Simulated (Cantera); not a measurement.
An adiabatic, constant-pressure homogeneous reactor starts with C2H4 : O2 : N2 = 1 : 2.5 : 9.4 (molar parts), at 1498 K and 5030 Torr.

Model: GRI-Mech 3.0 (53 species, 325 reactions), integrated in Cantera. GRI-Mech 3.0 was tuned for natural gas; its chemistry of ethylene as a main component is partial and can be far from experiment. Above 3000 K some thermodynamic fits are extrapolated.

One state of this run: T (K) = 3005; x C2H4 = <1e-12; x O2 = 0.00860; x CH2CO = <1e-12; x NO2 = 2.72e-6; x HO2 = 6.59e-6. x: mole fraction; the columns are a selection and need not sum to one.

Task: Which value of t (s) does it belong to?
(A) 0.0418
(B) 1.82e-5
(C) 4.79e-5
(D) 2.63e-6

Result: A, 0.0418
